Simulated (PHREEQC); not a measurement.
PHREEQC input (ion-association model, phreeqc.dat):

```
SOLUTION 1
  temp 85
  units mol/kgw
  pH 7 charge
  S(6) 0.0769
  Cl 9.6e-05
  Li 9.6e-05
  Mg 0.075
END
```

Output (species under 1e-10 mol/kgw left out):

```
Initial solution 1.

-----------------------------Solution composition------------------------------

	Elements           Molality       Moles

	Cl                9.600e-05   9.600e-05
	Li                9.600e-05   9.600e-05
	Mg                7.500e-02   7.500e-02
	S(6)              7.690e-02   7.690e-02

----------------------------Description of solution----------------------------

                                       pH  =   3.177      Charge balance
                                       pe  =   4.000
    Specific Conductance (µS/cm,  85°C)  = 11578
                        Density (g/cm³)  =   0.97723
                               Volume (L)  =   1.03273
                        Activity of water  =   0.998
                 Ionic strength (mol/kgw)  =   9.064e-02
                       Mass of water (kg)  =   1.000e+00
                 Total alkalinity (eq/kg)  =  -3.800e-03
                       Temperature (°C)  =  85.00
                  Electrical balance (eq)  =  -2.249e-10
 Percent error, 100*(Cat-|An|)/(Cat+|An|)  =  -0.00
                               Iterations  =  15
                                  Total H  = 1.110162e+02
                                  Total O  = 5.581382e+01

----------------------------Distribution of species----------------------------

                                               Log       Log       Log    mole V
   Species          Molality    Activity  Molality  Activity     Gamma  cm³/mol

   H+              8.197e-04   6.652e-04    -3.086    -3.177    -0.091      0.00
   OH-             6.456e-10   4.806e-10    -9.190    -9.318    -0.128     -4.36
   H2O             5.551e+01   9.983e-01     1.744    -0.001     0.000     18.60
Cl            9.600e-05
   Cl-             9.600e-05   7.192e-05    -4.018    -4.143    -0.125     17.55
Li            9.600e-05
   Li+             9.294e-05   7.249e-05    -4.032    -4.140    -0.108     -2.28
   LiSO4-          3.061e-06   2.348e-06    -5.514    -5.629    -0.115     (0)
Mg            7.500e-02
   MgSO4           5.230e-02   5.340e-02    -1.282    -1.272     0.009      7.06
   Mg+2            2.270e-02   8.481e-03    -1.644    -2.072    -0.428    -23.28
   MgOH+           5.348e-09   4.203e-09    -8.272    -8.376    -0.105     (0)
S(6)          7.690e-02
   MgSO4           5.230e-02   5.340e-02    -1.282    -1.272     0.009      7.06
   SO4-2           2.162e-02   7.420e-03    -1.665    -2.130    -0.464     16.35
   HSO4-           2.980e-03   2.271e-03    -2.526    -2.644    -0.118     41.61
   LiSO4-          3.061e-06   2.348e-06    -5.514    -5.629    -0.115     (0)

------------------------------Saturation indices-------------------------------

  Phase               SI** log IAP   log K(358 K,   1 atm)

  H2(g)           -14.60    -17.72   -3.12  H2
  H2O(g)           -0.25     -0.00    0.25  H2O
  O2(g)           -37.71    -40.82   -3.11  O2

**For a gas, SI = log10(fugacity). Fugacity = pressure * phi / 1 atm.
  For ideal gases, phi = 1.
```

This is a speciation only: nothing precipitates in the calculation. Complexes and solids missing from the database can't appear. At this temperature some constants are extrapolated from 25 °C, and those without enthalpy data are left unchanged. Rows of some solids may be left out of the saturation table. The pe isn't typed and stays at its default of 4, so the indices of metals, sulfur and redox gases mean little. Solids whose constants lack an enthalpy keep their 25 °C log K in the table.
